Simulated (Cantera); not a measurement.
Source: NASA polynomial tables (part measured, part estimated), evaluated in Cantera. Values are per mole of reaction as written; species without (g) are pure solids or liquids, kept so even where they would boil at 1 bar.

Between 373 and 973 K, where is each reaction favourable under standard conditions?
- 2 Hg(g) + H2O2(g) → 2 HgO + 2 H(g)


- 2 Hg(g) + H2O2(g) → 2 HgO + 2 H(g): ΔG° is 348 kJ at 373 K and 452 kJ at 973 K; it stays positive (K < 1). ΔH° is 304 kJ and ΔS° -152 J/K at 973 K.
